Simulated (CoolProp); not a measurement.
A single-stage vapour-compression cycle with the fluid: evaporating at 249.15 K (dew point), condensing at 269.15 K (bubble point), superheat 10 K, subcooling 0 K, compressor efficiency 0.65, no pressure losses. The same conditions are run with several fluids, on thermodynamics alone (safety and materials aside).

Values from CoolProp's reference Helmholtz-energy equation of state of each fluid (hydrogen sulfide: Lemmon 2006; sulfur dioxide: Gao 2016; n-butane: Bücker 2006; dimethyl ether: Wu 2011; C3F8 (R218): Lemmon 2006; CHF3 (R23): Penoncello 2003).

```csv
fluid,cooling COP,pressure ratio,discharge temperature (K),refrigerating effect (kJ/kg),volumetric capacity (kJ/m³)
hydrogen sulfide,7.21,1.93,326.0,470,3750
sulfur dioxide,7.29,2.53,343.0,381,598
n-butane,7.58,___,___,376,___
dimethyl ether,7.49,2.21,___,433,1000
C3F8 (R218),7.22,2.08,278.4,87.2,1420
CHF3 (R23),6.52,___,299.8,158,7660
```

Question: Complete the blanks.

Answer: 
- n-butane, pressure ratio: 2.35
- n-butane, discharge temperature (K): 291.3
- n-butane, volumetric capacity (kJ/m³): 389
- dimethyl ether, discharge temperature (K): 302.5
- CHF3 (R23), pressure ratio: 1.82
